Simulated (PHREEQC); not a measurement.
Brine: speciation

Consider water at 25 °C with 2.7 mol/kgw KOH, 0.0023 mol/kgw Na2B4O7 and 0.22 mol/kgw LiCl. Closed to the air; pH follows from the charge balance.

Computed with PHREEQC (Pitzer model, pitzer.dat).

Question: Give the saturation index SI = log(IAP/K) of NaBO2:4H2O (NaBO2:4H2O), Halite (NaCl), Sylvite (KCl), before anything precipitates. Which could form?

Answer: NaBO2:4H2O -5.29; Halite -5.09; Sylvite -1.50. All of them are undersaturated. (pH 14.57.)

In brines, pH and single-ion activities rest on the MacInnes convention.
